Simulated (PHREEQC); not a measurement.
PHREEQC input (ion-association model, wateq4f.dat):

```
SOLUTION 1
  temp 20
  units mmol/kgw
  pH 7 charge
  S(6) 20.5
  Cl 57.5
  Fe(3) 8.5
  Cu(2) 16
END
```

Output:

```
Initial solution 1.

-----------------------------Solution composition------------------------------

	Elements           Molality       Moles

	Cl                5.750e-02   5.750e-02
	Cu(2)             1.600e-02   1.600e-02
	Fe(3)             8.500e-03   8.500e-03
	S(6)              2.050e-02   2.050e-02

----------------------------Description of solution----------------------------

                                       pH  =   1.552      Charge balance
                                       pe  =   4.000
                        Activity of water  =   0.998
                 Ionic strength (mol/kgw)  =   9.701e-02
                       Mass of water (kg)  =   1.000e+00
                 Total alkalinity (eq/kg)  =  -5.800e-02
                       Temperature (°C)  =  20.00
                  Electrical balance (eq)  =   4.454e-12
 Percent error, 100*(Cat-|An|)/(Cat+|An|)  =   0.00
                               Iterations  =  12
                                  Total H  = 1.110536e+02
                                  Total O  = 5.558832e+01

----------------------------Distribution of species----------------------------

                                               Log       Log       Log    mole V
   Species          Molality    Activity  Molality  Activity     Gamma  cm³/mol

   H+              3.391e-02   2.807e-02    -1.470    -1.552    -0.082      0.00
   OH-             3.153e-13   2.413e-13   -12.501   -12.617    -0.116     (0)
   H2O             5.551e+01   9.979e-01     1.744    -0.001     0.000     18.05
Cl            5.750e-02
   Cl-             5.608e-02   4.308e-02    -1.251    -1.366    -0.115     (0)
   CuCl+           6.307e-04   4.875e-04    -3.200    -3.312    -0.112     (0)
   FeCl+2          6.259e-04   2.395e-04    -3.204    -3.621    -0.417     (0)
   FeCl2+          6.901e-05   5.414e-05    -4.161    -4.266    -0.105     (0)
   CuCl2           1.044e-05   1.067e-05    -4.981    -4.972     0.010     (0)
   FeCl3           2.281e-07   2.332e-07    -6.642    -6.632     0.010     (0)
   CuCl3-          1.929e-09   1.491e-09    -8.715    -8.827    -0.112     (0)
   CuCl4-2         7.477e-13   2.861e-13   -12.126   -12.543    -0.417     (0)
Cu(2)         1.600e-02
   Cu+2            1.326e-02   5.394e-03    -1.877    -2.268    -0.391     (0)
   CuSO4           2.095e-03   2.143e-03    -2.679    -2.669     0.010     (0)
   CuCl+           6.307e-04   4.875e-04    -3.200    -3.312    -0.112     (0)
   CuCl2           1.044e-05   1.067e-05    -4.981    -4.972     0.010     (0)
   CuOH+           2.481e-09   1.917e-09    -8.605    -8.717    -0.112     (0)
   CuCl3-          1.929e-09   1.491e-09    -8.715    -8.827    -0.112     (0)
   Cu2(OH)2+2      2.563e-12   9.709e-13   -11.591   -12.013    -0.422     (0)
   CuCl4-2         7.477e-13   2.861e-13   -12.126   -12.543    -0.417     (0)
   Cu(OH)2         1.393e-13   1.424e-13   -12.856   -12.846     0.010     (0)
   Cu(OH)3-        3.888e-25   3.050e-25   -24.410   -24.516    -0.105     (0)
   Cu(OH)4-2       5.711e-36   2.164e-36   -35.243   -35.665    -0.422     (0)
Fe(3)         8.500e-03
   FeSO4+          5.430e-03   4.271e-03    -2.265    -2.369    -0.104     (0)
   Fe+3            1.186e-03   2.163e-04    -2.926    -3.665    -0.739     (0)
   FeHSO4+2        8.523e-04   3.229e-04    -3.069    -3.491    -0.422     (0)
   FeCl+2          6.259e-04   2.395e-04    -3.204    -3.621    -0.417     (0)
   Fe(SO4)2-       2.353e-04   1.846e-04    -3.628    -3.734    -0.105     (0)
   FeOH+2          9.618e-05   3.680e-05    -4.017    -4.434    -0.417     (0)
   FeCl2+          6.901e-05   5.414e-05    -4.161    -4.266    -0.105     (0)
   Fe2(OH)2+4      2.184e-06   4.498e-08    -5.661    -7.347    -1.686     (0)
   Fe(OH)2+        4.513e-07   3.572e-07    -6.346    -6.447    -0.102     (0)
   FeCl3           2.281e-07   2.332e-07    -6.642    -6.632     0.010     (0)
   Fe3(OH)4+5      2.315e-09   5.367e-12    -8.635   -11.270    -2.635     (0)
   Fe(OH)3         1.282e-12   1.311e-12   -11.892   -11.883     0.010     (0)
   Fe(OH)4-        4.376e-20   3.464e-20   -19.359   -19.460    -0.102     (0)
H(0)          1.148e-14
   H2              5.738e-15   5.868e-15   -14.241   -14.232     0.010     (0)
O(0)          0.000e+00
   O2              0.000e+00   0.000e+00   -65.570   -65.560     0.010     (0)
S(6)          2.050e-02
   HSO4-           6.337e-03   4.943e-03    -2.198    -2.306    -0.108     (0)
   FeSO4+          5.430e-03   4.271e-03    -2.265    -2.369    -0.104     (0)
   SO4-2           5.314e-03   2.015e-03    -2.275    -2.696    -0.421     (0)
   CuSO4           2.095e-03   2.143e-03    -2.679    -2.669     0.010     (0)
   FeHSO4+2        8.523e-04   3.229e-04    -3.069    -3.491    -0.422     (0)
   Fe(SO4)2-       2.353e-04   1.846e-04    -3.628    -3.734    -0.105     (0)

------------------------------Saturation indices-------------------------------

  Phase               SI** log IAP   log K(293 K,   1 atm)

  Antlerite       -11.59     -3.30    8.29  Cu3(OH)4SO4
  Atacamite        -8.82     -1.25    7.57  Cu2(OH)3Cl
  Brochantite     -17.80     -2.46   15.34  Cu4(OH)6SO4
  Chalcanthite     -2.31     -4.97   -2.66  CuSO4:5H2O
  Cu(OH)2          -8.00      0.83    8.83  Cu(OH)2
  CuOCuSO4        -16.10     -4.13   11.97  CuO:CuSO4
  CuSO4            -8.20     -4.96    3.24  CuSO4
  Fe(OH)2.7Cl.3     3.15      0.11   -3.04  Fe(OH)2.7Cl0.3
  Fe(OH)3(a)       -3.90      0.99    4.89  Fe(OH)3
  Goethite          1.81      0.99   -0.82  FeOOH
  H2(g)           -11.10    -14.23   -3.13  H2
  H2O(g)           -1.64     -0.00    1.64  H2O
  Hematite          5.60      1.98   -3.62  Fe2O3
  JarositeH        -3.93     -8.63   -4.70  (H3O)Fe3(SO4)2(OH)6
  Langite         -19.75     -2.46   17.29  Cu4(OH)6SO4:H2O
  Maghemite        -4.41      1.98    6.39  Fe2O3
  Melanothallite   -8.88     -5.00    3.88  CuCl2
  O2(g)           -62.71    -65.56   -2.85  O2
  Tenorite         -6.98      0.83    7.81  CuO

**For a gas, SI = log10(fugacity). Fugacity = pressure * phi / 1 atm.
  For ideal gases, phi = 1.
```

This is a speciation only: nothing precipitates in the calculation. Saturation is exceeded, for instance for Hematite (slow to form), Goethite (slow to form); the values hold only as long as no solid forms. Rows of some solids may be left out of the saturation table. The pe isn't typed and stays at its default of 4, so the indices of metals, sulfur and redox gases mean little.
